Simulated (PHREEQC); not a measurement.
PHREEQC input (ion-association model, phreeqc.dat):

```
SOLUTION 1
  temp 92
  units mol/kgw
  pH 7 charge
  S(6) 0.0434
  Cu(2) 0.032
  Mg 0.0058
END
```

Output (species under 1e-12 mol/kgw left out):

```
Initial solution 1.

-----------------------------Solution composition------------------------------

	Elements           Molality       Moles

	Cu(2)             3.200e-02   3.200e-02
	Mg                5.800e-03   5.800e-03
	S(6)              4.340e-02   4.340e-02

----------------------------Description of solution----------------------------

                                       pH  =   2.713      Charge balance
                                       pe  =   4.000
    Specific Conductance (µS/cm,  92°C)  = 13161
                        Density (g/cm³)  =   0.96978
                               Volume (L)  =   1.03772
                        Activity of water  =   0.999
                 Ionic strength (mol/kgw)  =   8.281e-02
                       Mass of water (kg)  =   1.000e+00
                 Total alkalinity (eq/kg)  =  -1.120e-02
                       Temperature (°C)  =  92.00
                  Electrical balance (eq)  =   2.831e-15
 Percent error, 100*(Cat-|An|)/(Cat+|An|)  =   0.00
                               Iterations  =   9
                                  Total H  = 1.110236e+02
                                  Total O  = 5.567982e+01

----------------------------Distribution of species----------------------------

                                               Log       Log       Log    mole V
   Species          Molality    Activity  Molality  Activity     Gamma  cm³/mol

   H+              2.380e-03   1.935e-03    -2.623    -2.713    -0.090      0.00
   OH-             2.942e-10   2.201e-10    -9.531    -9.657    -0.126     -4.77
   H2O             5.551e+01   9.989e-01     1.744    -0.000     0.000     18.69
Cu(2)         3.200e-02
   Cu+2            1.910e-02   7.156e-03    -1.719    -2.145    -0.426    -27.90
   CuSO4           1.290e-02   1.315e-02    -1.889    -1.881     0.008     17.34
   Cu2(OH)2+2      4.001e-07   1.365e-07    -6.398    -6.865    -0.467     (0)
   CuOH+           4.888e-08   3.694e-08    -7.311    -7.432    -0.122     (0)
   Cu(OH)2         3.909e-11   3.984e-11   -10.408   -10.400     0.008     (0)
Mg            5.800e-03
   MgSO4           3.982e-03   4.059e-03    -2.400    -2.392     0.008      7.13
   Mg+2            1.818e-03   6.859e-04    -2.740    -3.164    -0.423    -23.64
   MgOH+           2.280e-10   1.797e-10    -9.642    -9.745    -0.103     (0)
S(6)          4.340e-02
   SO4-2           1.769e-02   6.169e-03    -1.752    -2.210    -0.458     15.66
   CuSO4           1.290e-02   1.315e-02    -1.889    -1.881     0.008     17.34
   HSO4-           8.821e-03   6.741e-03    -2.054    -2.171    -0.117     41.45
   MgSO4           3.982e-03   4.059e-03    -2.400    -2.392     0.008      7.13

------------------------------Saturation indices-------------------------------

  Phase               SI** log IAP   log K(365 K,   1 atm)

  H2(g)           -13.70    -16.81   -3.11  H2
  H2O(g)           -0.13     -0.00    0.13  H2O
  O2(g)           -37.99    -41.10   -3.11  O2

**For a gas, SI = log10(fugacity). Fugacity = pressure * phi / 1 atm.
  For ideal gases, phi = 1.
```

Precipitation was switched off in this run. Constants without temperature data keep their 25 °C values here. Rows of some solids may be left out of the saturation table. The pe isn't typed and stays at its default of 4, so the indices of metals, sulfur and redox gases mean little. Solids whose constants lack an enthalpy keep their 25 °C log K in the table.
